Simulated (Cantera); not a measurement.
# Reactions in the system H-O-Zr

Source: NASA polynomial tables (part measured, part estimated), evaluated in Cantera. Values are per mole of reaction as written; species without (g) are pure solids or liquids, kept so even where they would boil at 1 bar.

H2(g) + ZrO2(g) ⇌ H2O2(g) + Zr

| T (K) | ΔH° (kJ) | ΔS° (J/K) | ΔG° (kJ) | log10 K | condensed phases |
|---|---|---|---|---|---|
| 300 | 149.9 | -131.1 | 189.2 | -32.94 | Zr(α) |
| 1173 | 154.7 | -128.9 | 306.0 | -13.63 | Zr(β) |
| 1373 | 156.1 | -127.8 | 331.7 | -12.62 | Zr(β) |
| 1573 | 158.0 | -126.6 | 357.1 | -11.86 | Zr(β) |
| 1773 | 160.4 | -125.2 | 382.3 | -11.26 | Zr(β) |
| 1973 | 163.3 | -123.6 | 407.2 | -10.78 | Zr(β) |
| 2173 | 188.0 | -111.9 | 431.3 | -10.37 | Zr(l) |
| 2373 | 192.9 | -109.8 | 453.4 | -9.98 | Zr(l) |
| 2573 | 197.9 | -107.8 | 475.2 | -9.65 | Zr(l) |
| 2773 | 203.0 | -105.9 | 496.5 | -9.35 | Zr(l) |
| 2973 | 208.1 | -104.1 | 517.5 | -9.09 | Zr(l) |
